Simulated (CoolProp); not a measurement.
The fluid at 298.15 K and 0.111 MPa flows at 0.061 m/s in a round tube of 1 mm bore and 45 µm roughness, fully developed (64/Re and Nu = 3.66 if laminar; Colebrook and Gnielinski if turbulent). The same conditions are run with several fluids, on thermodynamics alone (safety and materials aside).

Computed with CoolProp (reference Helmholtz-energy equation of state of each fluid (normal hydrogen: Leachman 2009; ammonia: Gao 2020; R404A: Lemmon 2003; R13: Platzer 1990; CHF3 (R23): Penoncello 2003)). The equations of Platzer and Polt are older, rougher fits. Blends and air are pseudo-pure fits.

Question: Rank normal hydrogen, ammonia, R404A, R13, CHF3 (R23) by Reynolds number, highest first.

Answer: R404A (22.2), R13 (20.1), CHF3 (R23) (12.9), ammonia (4.66), normal hydrogen (0.618)

```json
[
 {"fluid": "normal hydrogen", "Darcy friction factor": "104", "pressure drop (Pa/m)": "17.4", "heat-transfer coefficient (W/(m² K))": "680", "mass flow (kg/h)": "1.56e-5"},
 {"fluid": "ammonia", "Darcy friction factor": "13.7", "pressure drop (Pa/m)": "19.7", "heat-transfer coefficient (W/(m² K))": "91.3", "mass flow (kg/h)": "0.000133"},
 {"fluid": "R404A", "Darcy friction factor": "2.88", "pressure drop (Pa/m)": "23.8", "heat-transfer coefficient (W/(m² K))": "49.3", "mass flow (kg/h)": "0.000768"},
 {"fluid": "R13", "Darcy friction factor": "3.19", "pressure drop (Pa/m)": "28.0", "heat-transfer coefficient (W/(m² K))": "45.2", "mass flow (kg/h)": "0.000815"},
 {"fluid": "CHF3 (R23)", "Darcy friction factor": "4.95", "pressure drop (Pa/m)": "29.1", "heat-transfer coefficient (W/(m² K))": "50.0", "mass flow (kg/h)": "0.000545"}
]
```

Transport values come from each fluid's own correlations; those of R13 are estimates that may be off by 10 % or more.
